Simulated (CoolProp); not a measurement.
A simple Rankine cycle with CF3OCH3 (HFE-143m): condensing at 324.15 K, boiler at 2.83 MPa, turbine inlet 367.1 K, turbine efficiency 0.65, pump efficiency 0.6, no recuperator. Each further row changes one setting.

Values from CoolProp's reference Helmholtz-energy equation of state, Akasaka 2012.

```csv
case,thermal efficiency (%),net work (kJ/kg),heat in (kJ/kg),turbine exit temperature (K),volume ratio over the turbine
as stated,4.9,8.00,163,326.2,3.08
turbine inlet 387.1 K,5.3,10.6,198,353.3,2.77
condensing temperature 316.15 K,5.9,10.4,175,319.4,3.85
boiler pressure 1.98 MPa,3.5,6.68,188,347.9,1.83
turbine efficiency 0.55,3.9,6.34,163,327.4,3.11
```
